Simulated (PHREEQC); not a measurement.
Ca(OH)2 is added in steps, without added water, to 1 kg of water holding 0.0031 mol/kgw CaCl2, 0.0003 mol/kgw Na2HPO4 and 0.0012 mol/kgw H4SiO4, at 25 °C. Oxygen is held at 0.21 atm. The system is closed to CO2. Solids allowed: Portlandite, Hydroxyapatite, Chalcedony, Halite. Others were left out.

Base run: PHREEQC, ion-association model, wateq4f.dat. Each further column changes one thing. The table gives Ca+2 (mol/kgw).

| Ca(OH)2 added (mol) | base | diluted 5-fold with water | H4SiO4 left out | Na2HPO4 left out | no solid may form |
|---|---|---|---|---|---|
| 0 | 0.00289 | [?] | 0.00289 | 0.00310 | 0.00297 |
| 0.001744 | 0.00426 | [?] | 0.00421 | 0.00474 | 0.00446 |
| 0.002906 | 0.00530 | [?] | 0.00524 | 0.00576 | 0.00548 |
| 0.00465 | 0.00679 | [?] | 0.00672 | 0.00724 | 0.00697 |
| 0.006394 | 0.00823 | 0.00621 | 0.00814 | 0.00866 | 0.00841 |
| 0.007556 | 0.00916 | 0.00715 | 0.00907 | 0.00959 | 0.00934 |
| 0.0093 | 0.0105 | [?] | 0.0104 | 0.0109 | 0.0107 |

### Question
Some entries are withheld; supply them.

### Answer

- 0, diluted 5-fold with water: 0.000587
- 0.001744, diluted 5-fold with water: 0.00218
- 0.002906, diluted 5-fold with water: 0.00324
- 0.00465, diluted 5-fold with water: 0.00475
- 0.0093, diluted 5-fold with water: 0.00852

H3PO4, which wateq4f.dat lacks, is added to it with the constant of phreeqc.dat.  In at least one series the solution becomes supersaturated in solids that the run did not let form, among them Hydroxyapatite, Chalcedony. Solids allowed in the column 'H4SiO4 left out': Portlandite, Hydroxyapatite, Halite. Solids allowed in the column 'Na2HPO4 left out': Portlandite, Chalcedony.
